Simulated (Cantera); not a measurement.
A perfectly stirred reactor is fed with CH₂O : O₂ : N₂ = 0.0024 : 0.0058 : 1 (molar parts), equivalence ratio 0.41, at 10.0 bar; it is held at 1525 K, and followed from long to short residence time.

Detailed kinetics in Cantera: GRI-Mech 3.0 (53 species, 325 reactions).

**Question.** What does this change do: temperature 1525 to 925 K?

**Answer.** 
```csv
quantity,before,after
x(CH₂O) at τ = 0.420 s,2.27e-7,0.000115
x(O₂) at τ = 0.420 s,0.00338,0.00437
x(HO₂) at τ = 0.420 s,1.43e-7,4.38e-6
x(CO₂) at τ = 0.420 s,0.00236,0.000565
x(H₂O₂) at τ = 0.420 s,1.83e-9,2.38e-5
x(CH₂O) at τ = 14.0 ms,2.29e-6,0.00141
x(O₂) at τ = 14.0 ms,0.00345,0.00523
x(HO₂) at τ = 14.0 ms,1.20e-6,1.26e-5
x(CO₂) at τ = 14.0 ms,0.00219,1.47e-5
x(H₂O₂) at τ = 14.0 ms,1.04e-8,0.000191
```

**Question.** What does this change do: temperature 1525 to 1175 K?

**Answer.** 
| quantity | before | after |
|---|---|---|
| x(CH₂O) at τ = 0.420 s | 2.27e-7 | 8.52e-6 |
| x(O₂) at τ = 0.420 s | 0.00338 | 0.00363 |
| x(HO₂) at τ = 0.420 s | 1.43e-7 | 2.29e-6 |
| x(CO₂) at τ = 0.420 s | 0.00236 | 0.00188 |
| x(H₂O₂) at τ = 0.420 s | 1.83e-9 | 7.69e-8 |
| x(CH₂O) at τ = 14.0 ms | 2.29e-6 | 8.52e-5 |
| x(O₂) at τ = 14.0 ms | 0.00345 | 0.00442 |
| x(HO₂) at τ = 14.0 ms | 1.20e-6 | 9.75e-6 |
| x(CO₂) at τ = 14.0 ms | 0.00219 | 0.000582 |
| x(H₂O₂) at τ = 14.0 ms | 1.04e-8 | 1.46e-6 |
